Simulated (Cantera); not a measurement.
## Abatement and gas-phase synthesis: SF6 + O2

Input: 1 mol SF6, 0.14 mol O2, at 1.35 Torr.

Cantera equilibrium calculation (NASA polynomials, part measured and part estimated; ideal gas, pure solids and liquids). Candidate condensed phases: S; 25 gas species. Equilibrium is a limit: real reactors are often held back by kinetics, nucleation or transport.

From 600 K to 1050 K nothing is condensed.

```
T (K)  x SF6   x O2       x F   x SO2F2     x SF4      x F2     x SF5    x SOF2
-----  -----  -----  --------  --------  --------  --------  --------  --------
600    0.877  0.123   2.85e-8   7.16e-9    <1e-12  7.38e-11    <1e-12    <1e-12
675    0.877  0.123   9.39e-7   2.36e-7    <1e-12   2.16e-9    <1e-12    <1e-12
750    0.877  0.123   1.54e-5   3.87e-6  2.59e-11   3.19e-8  2.45e-11    <1e-12
825    0.877  0.123  0.000153   3.83e-5   2.25e-9   2.88e-7  7.80e-10  9.74e-12
900    0.876  0.122   0.00103  0.000258   9.29e-8   1.79e-6   1.40e-8  8.93e-10
975    0.872  0.121   0.00517   0.00129   2.16e-6   8.30e-6   1.60e-7   4.08e-8
1050   0.859  0.116    0.0204   0.00510   3.22e-5   3.03e-5   1.29e-6   1.08e-6
```
x: gas mole fraction; nothing condenses.
